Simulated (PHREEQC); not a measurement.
Solution (25 °C): 23 mmol/kgw CuSO4, 5.6 mmol/kgw CuCl2, 1.5 mmol/kgw HCl and 0.71 mmol/kgw Na2SO4. It is in equilibrium with CO2 at log p = -3.4 (atm). Otherwise closed; pH follows from the charge balance.

Equilibrium calculation in PHREEQC: ion-association model, wateq4f.dat.

### Question
Give the saturation index SI = log(IAP/K) of Antlerite (Cu3(OH)4SO4), Chalcanthite (CuSO4:5H2O), Tenorite (CuO), Cu(OH)2 (Cu(OH)2), Atacamite (Cu2(OH)3Cl), before anything precipitates. Which could form?

### Answer
Antlerite -4.39; Chalcanthite -1.69; Tenorite -3.51; Cu(OH)2 -4.53; Atacamite -4.22. All of them are undersaturated. (pH 3.10.)

A positive SI says that a solid can form, not how fast.
